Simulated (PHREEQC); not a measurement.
PHREEQC input (ion-association model, wateq4f.dat):

```
SOLUTION 1
  temp 25
  units mol/kgw
  pH 7 charge
  Cl 0.1903
  N(-3) 0.19
  Na 0.045
  Al 0.0001
END
```

Output (species under 1e-08 mol/kgw left out):

```
Initial solution 1.

-----------------------------Solution composition------------------------------

	Elements           Molality       Moles

	Al                1.000e-04   1.000e-04
	Cl                1.903e-01   1.903e-01
	N(-3)             1.900e-01   1.900e-01
	Na                4.500e-02   4.500e-02

----------------------------Description of solution----------------------------

                                       pH  =   8.857      Charge balance
                                       pe  =   4.000
                        Activity of water  =   0.993
                 Ionic strength (mol/kgw)  =   1.904e-01
                       Mass of water (kg)  =   1.000e+00
                 Total alkalinity (eq/kg)  =   4.500e-02
                       Temperature (°C)  =  25.00
                  Electrical balance (eq)  =  -7.516e-17
 Percent error, 100*(Cat-|An|)/(Cat+|An|)  =  -0.00
                               Iterations  =   7
                                  Total H  = 1.117283e+02
                                  Total O  = 5.550663e+01

----------------------------Distribution of species----------------------------

                                               Log       Log       Log    mole V
   Species          Molality    Activity  Molality  Activity     Gamma  cm³/mol

   OH-             1.005e-05   7.145e-06    -4.998    -5.146    -0.148     (0)
   H2O             5.551e+01   9.928e-01     1.744    -0.003     0.000     18.07
Al            1.000e-04
   Al(OH)4-        9.995e-05   7.320e-05    -4.000    -4.136    -0.135     (0)
   Al(OH)3         5.208e-08   5.441e-08    -7.283    -7.264     0.019     (0)
Cl            1.903e-01
   Cl-             1.903e-01   1.362e-01    -0.721    -0.866    -0.145     (0)
N(-3)         1.900e-01
   NH4+            1.454e-01   1.088e-01    -0.837    -0.963    -0.126     (0)
   NH3             4.459e-02   4.459e-02    -1.351    -1.351     0.000     (0)
Na            4.500e-02
   Na+             4.500e-02   3.358e-02    -1.347    -1.474    -0.127     (0)

------------------------------Saturation indices-------------------------------

  Phase               SI** log IAP   log K(298 K,   1 atm)

  Al(OH)3(a)       -1.12      9.68   10.80  Al(OH)3
  Boehmite          1.10      9.68    8.58  AlOOH
  Diaspore          2.80      9.68    6.88  AlOOH
  Gibbsite          1.57      9.68    8.11  Al(OH)3
  H2(g)           -25.71    -28.86   -3.15  H2
  H2O(g)           -1.51     -0.00    1.51  H2O
  Halite           -3.92     -2.34    1.58  NaCl
  NH3(g)           -3.12     -1.35    1.77  NH3
  O2(g)           -31.77    -34.66   -2.89  O2

**For a gas, SI = log10(fugacity). Fugacity = pressure * phi / 1 atm.
  For ideal gases, phi = 1.
```

Precipitation was switched off in this run. Examples of supersaturated solids here: Boehmite (slow to form), Gibbsite (slow to form). Others may be too. Complexes and solids missing from the database can't appear. Rows of some solids may be left out of the saturation table. The pe isn't typed and stays at its default of 4, so the indices of metals, sulfur and redox gases mean little.
